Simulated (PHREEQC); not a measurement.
Part of a PHREEQC output (ion-association model, wateq4f.dat) (species under 1e-09 mol/kgw left out):

```
Initial solution 1.

-----------------------------Solution composition------------------------------

	Elements           Molality       Moles

	B                 2.410e-04   2.410e-04
	Br                4.320e-04   4.320e-04
	Ca                1.630e-03   1.630e-03
	Cl                3.270e-03   3.270e-03
	Fe(3)             4.830e-05   4.830e-05
	K                 3.750e-04   3.750e-04
	Mg                3.330e-03   3.330e-03
	Na                2.200e-02   2.200e-02
	Ni                5.610e-05   5.610e-05
	P                 1.500e-04   1.500e-04
	S(6)              1.590e-02   1.590e-02

----------------------------Description of solution----------------------------

                                       pH  =   3.320
                                       pe  =  12.600
                        Activity of water  =   0.999
                 Ionic strength (mol/kgw)  =   4.539e-02
                       Mass of water (kg)  =   1.000e+00
                 Total alkalinity (eq/kg)  =  -9.949e-04
                       Temperature (°C)  =  25.00
                  Electrical balance (eq)  =  -2.202e-03
 Percent error, 100*(Cat-|An|)/(Cat+|An|)  =  -3.73
                               Iterations  =  10
                                  Total H  = 1.110144e+02
                                  Total O  = 5.557115e+01

----------------------------Distribution of species----------------------------

                                               Log       Log       Log    mole V
   Species          Molality    Activity  Molality  Activity     Gamma  cm³/mol

   H+              5.580e-04   4.786e-04    -3.253    -3.320    -0.067      0.00
   H2O             5.551e+01   9.992e-01     1.744    -0.000     0.000     18.07
B             2.410e-04
   H3BO3           2.410e-04   2.435e-04    -3.618    -3.613     0.005     (0)
Br            4.320e-04
   Br-             4.320e-04   3.571e-04    -3.365    -3.447    -0.083     (0)
   NiBr+           2.302e-08   1.903e-08    -7.638    -7.721    -0.083     (0)
Ca            1.630e-03
   Ca+2            1.026e-03   4.975e-04    -2.989    -3.303    -0.314     (0)
   CaSO4           6.000e-04   6.063e-04    -3.222    -3.217     0.005     (0)
   CaHSO4+         2.056e-06   1.700e-06    -5.687    -5.770    -0.083     (0)
   CaH2PO4+        1.566e-06   1.306e-06    -5.805    -5.884    -0.079     (0)
   CaHPO4          3.593e-09   3.630e-09    -8.445    -8.440     0.005     (0)
Cl            3.270e-03
   Cl-             3.270e-03   2.679e-03    -2.485    -2.572    -0.087     (0)
   NiCl+           1.371e-07   1.134e-07    -6.863    -6.945    -0.083     (0)
   FeCl+2          4.263e-08   2.031e-08    -7.370    -7.692    -0.322     (0)
   NiCl2           1.091e-09   1.103e-09    -8.962    -8.958     0.005     (0)
Fe(3)         4.830e-05
   FeSO4+          2.024e-05   1.681e-05    -4.694    -4.774    -0.080     (0)
   FeH2PO4+2       1.433e-05   6.933e-06    -4.844    -5.159    -0.315     (0)
   FeOH+2          7.103e-06   3.384e-06    -5.149    -5.471    -0.322     (0)
   Fe(OH)2+        2.805e-06   2.340e-06    -5.552    -5.631    -0.079     (0)
   Fe(SO4)2-       2.717e-06   2.246e-06    -5.566    -5.649    -0.083     (0)
   Fe+3            9.996e-07   2.511e-07    -6.000    -6.600    -0.600     (0)
   FeHSO4+2        4.613e-08   2.155e-08    -7.336    -7.667    -0.331     (0)
   FeCl+2          4.263e-08   2.031e-08    -7.370    -7.692    -0.322     (0)
   Fe2(OH)2+4      6.472e-09   3.083e-10    -8.189    -9.511    -1.322     (0)
   FeHPO4+         1.077e-09   8.993e-10    -8.968    -9.046    -0.078     (0)
K             3.750e-04
   K+              3.598e-04   2.948e-04    -3.444    -3.531    -0.087     (0)
   KSO4-           1.517e-05   1.265e-05    -4.819    -4.898    -0.079     (0)
Mg            3.330e-03
   Mg+2            1.954e-03   9.686e-04    -2.709    -3.014    -0.305     (0)
   MgSO4           1.372e-03   1.387e-03    -2.863    -2.858     0.005     (0)
   MgH2PO4+        3.882e-06   3.238e-06    -5.411    -5.490    -0.079     (0)
   MgHPO4          9.456e-09   9.555e-09    -8.024    -8.020     0.005     (0)
Na            2.200e-02
   Na+             2.135e-02   1.770e-02    -1.671    -1.752    -0.081     (0)
   NaSO4-          6.496e-04   5.417e-04    -3.187    -3.266    -0.079     (0)
Ni            5.610e-05
   Ni+2            3.607e-05   1.685e-05    -4.443    -4.773    -0.331     (0)
   NiSO4           1.986e-05   2.006e-05    -4.702    -4.698     0.005     (0)
   NiCl+           1.371e-07   1.134e-07    -6.863    -6.945    -0.083     (0)
   NiBr+           2.302e-08   1.903e-08    -7.638    -7.721    -0.083     (0)
   Ni(SO4)2-2      1.409e-08   6.581e-09    -7.851    -8.182    -0.331     (0)
   NiCl2           1.091e-09   1.103e-09    -8.962    -8.958     0.005     (0)
P             1.500e-04
   H2PO4-          1.230e-04   1.026e-04    -3.910    -3.989    -0.079     (0)
   FeH2PO4+2       1.433e-05   6.933e-06    -4.844    -5.159    -0.315     (0)
   H3PO4           7.154e-06   7.230e-06    -5.145    -5.141     0.005     (0)
   MgH2PO4+        3.882e-06   3.238e-06    -5.411    -5.490    -0.079     (0)
   CaH2PO4+        1.566e-06   1.306e-06    -5.805    -5.884    -0.079     (0)
   HPO4-2          2.793e-08   1.331e-08    -7.554    -7.876    -0.322     (0)
   MgHPO4          9.456e-09   9.555e-09    -8.024    -8.020     0.005     (0)
   CaHPO4          3.593e-09   3.630e-09    -8.445    -8.440     0.005     (0)
   FeHPO4+         1.077e-09   8.993e-10    -8.968    -9.046    -0.078     (0)
S(6)          1.590e-02
   SO4-2           1.287e-02   6.107e-03    -1.890    -2.214    -0.324     (0)
   MgSO4           1.372e-03   1.387e-03    -2.863    -2.858     0.005     (0)
   NaSO4-          6.496e-04   5.417e-04    -3.187    -3.266    -0.079     (0)
   CaSO4           6.000e-04   6.063e-04    -3.222    -3.217     0.005     (0)
   HSO4-           3.438e-04   2.842e-04    -3.464    -3.546    -0.083     (0)
   FeSO4+          2.024e-05   1.681e-05    -4.694    -4.774    -0.080     (0)
   NiSO4           1.986e-05   2.006e-05    -4.702    -4.698     0.005     (0)
   KSO4-           1.517e-05   1.265e-05    -4.819    -4.898    -0.079     (0)
   Fe(SO4)2-       2.717e-06   2.246e-06    -5.566    -5.649    -0.083     (0)
   CaHSO4+         2.056e-06   1.700e-06    -5.687    -5.770    -0.083     (0)
   FeHSO4+2        4.613e-08   2.155e-08    -7.336    -7.667    -0.331     (0)
   Ni(SO4)2-2      1.409e-08   6.581e-09    -7.851    -8.182    -0.331     (0)

------------------------------Saturation indices-------------------------------

  Phase               SI** log IAP   log K(298 K,   1 atm)

  Brucite         -13.21      3.63   16.84  Mg(OH)2
  Bunsenite       -10.58      1.87   12.45  NiO
  Epsomite         -3.09     -5.23   -2.14  MgSO4:7H2O
  Fe(OH)2.7Cl.3     4.63      1.59   -3.04  Fe(OH)2.7Cl0.3
  Fe(OH)3(a)       -1.53      3.36    4.89  Fe(OH)3
  Goethite          4.36      3.36   -1.00  FeOOH
  Gypsum           -0.94     -5.52   -4.58  CaSO4:2H2O
  H2(g)           -31.84    -34.99   -3.15  H2
  H2O(g)           -1.51     -0.00    1.51  H2O
  Halite           -5.91     -4.32    1.58  NaCl
  Hematite         10.73      6.72   -4.01  Fe2O3
  Hydroxyapatite  -23.44    -26.86   -3.42  Ca5(PO4)3OH
  Jarosite(ss)      2.08     -7.75   -9.83  (K0.77Na0.03H0.2)Fe3(SO4)2(OH)6
  Jarosite-K        1.37     -7.84   -9.21  KFe3(SO4)2(OH)6
  Jarosite-Na      -0.78     -6.06   -5.28  NaFe3(SO4)2(OH)6
  JarositeH        -2.24     -7.63   -5.39  (H3O)Fe3(SO4)2(OH)6
  Maghemite         0.33      6.72    6.39  Fe2O3
  Mirabilite       -4.61     -5.72   -1.11  Na2SO4:10H2O
  Morenosite       -4.63     -6.99   -2.36  NiSO4:7H2O
  Ni(OH)2          -8.93      1.87   10.80  Ni(OH)2
  Ni3(PO4)2       -16.82    -48.12  -31.30  Ni3(PO4)2
  Ni4(OH)6SO4     -33.39     -1.39   32.00  Ni4(OH)6SO4
  O2(g)           -19.51    -22.40   -2.89  O2
  Portlandite     -19.46      3.34   22.80  Ca(OH)2
  Retgersite       -4.95     -6.99   -2.04  NiSO4:6H2O
  Strengite         2.90    -23.50  -26.40  FePO4:2H2O
  Thenardite       -5.54     -5.72   -0.18  Na2SO4

**For a gas, SI = log10(fugacity). Fugacity = pressure * phi / 1 atm.
  For ideal gases, phi = 1.
```

Problem. What share of the Na does its main species hold, and what mean charge does dissolved Na carry?

Solution. Na+ holds 97 % of the Na; over all its species the charge per Na is 0.94.

This is a speciation only: nothing precipitates in the calculation. Saturation is exceeded, for instance for Strengite, Jarosite-K; the values hold only as long as no solid forms. H3PO4, which wateq4f.dat lacks, is added to it with the constant of phreeqc.dat. The database has no phosphate complexes of Ni. Rows of some solids may be left out of the saturation table.
